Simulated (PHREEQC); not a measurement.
PHREEQC input (Pitzer model, pitzer.dat):

```
SOLUTION 1
  temp 25
  units mol/kgw
  pH 7 charge
  C(4) 1.81
  Na 2.78
END
```

Output (species under 1e-10 mol/kgw left out):

```
Initial solution 1.

-----------------------------Solution composition------------------------------

	Elements           Molality       Moles

	C(4)              1.810e+00   1.810e+00
	Na                2.780e+00   2.780e+00

----------------------------Description of solution----------------------------

                                       pH  =   9.461      Charge balance
                                       pe  =   4.000
    Specific Conductance (µS/cm,  25°C)  = 98085
                        Density (g/cm³)  =   1.13065
                               Volume (L)  =   1.03779
                        Activity of water  =   0.946
                 Ionic strength (mol/kgw)  =   3.750e+00
                       Mass of water (kg)  =   1.000e+00
                 Total alkalinity (eq/kg)  =   2.780e+00
                       Total CO2 (mol/kg)  =   1.810e+00
                       Temperature (°C)  =  25.00
                  Electrical balance (eq)  =  -5.624e-09
 Percent error, 100*(Cat-|An|)/(Cat+|An|)  =  -0.00
                               Iterations  =  15
                         Gamma iterations  =   4
                      Osmotic coefficient  =   0.67419
                         Density of water  =   0.99704
                                  Total H  = 1.118523e+02
                                  Total O  = 6.093613e+01

----------------------------Distribution of species----------------------------

                                                    MacInnes  MacInnes
                                MacInnes       Log       Log       Log    mole V
   Species          Molality    Activity  Molality  Activity     Gamma  cm³/mol

   OH-             4.008e-05   2.764e-05    -4.397    -4.558    -0.161      1.78
   H+              9.212e-10   3.463e-10    -9.036    -9.461    -0.425      0.00
   H2O             5.551e+01   9.458e-01     1.744    -0.024     0.000     18.07
C(4)          1.810e+00
   CO3-2           9.701e-01   3.325e-02    -0.013    -1.478    -1.465      5.55
   HCO3-           8.398e-01   2.515e-01    -0.076    -0.599    -0.524     32.74
   CO2             1.260e-04   2.021e-04    -3.900    -3.694     0.205     34.43
Na            2.780e+00
   Na+             2.780e+00   1.317e+00     0.444     0.119    -0.325      0.70

------------------------------Saturation indices-------------------------------

  Phase               SI** log IAP   log K(298 K,   1 atm)

  CO2(g)           -2.23     -3.69   -1.47  CO2
  H2O(g)           -1.53     -0.02    1.50  H2O
  Nahcolite        -0.08    -10.82  -10.74  NaHCO3
  Natron           -0.66     -1.48   -0.82  Na2CO3:10H2O
  Trona            -0.72    -12.11  -11.38  Na3H(CO3)2:2H2O

**For a gas, SI = log10(fugacity). Fugacity = pressure * phi / 1 atm.
  For ideal gases, phi = 1.
```

No solid was allowed to form. Complexes and solids missing from the database can't appear. In brines, pH and single-ion activities rest on the MacInnes convention. Rows of some solids may be left out of the saturation table. The pe isn't typed and stays at its default of 4, so the indices of metals, sulfur and redox gases mean little.
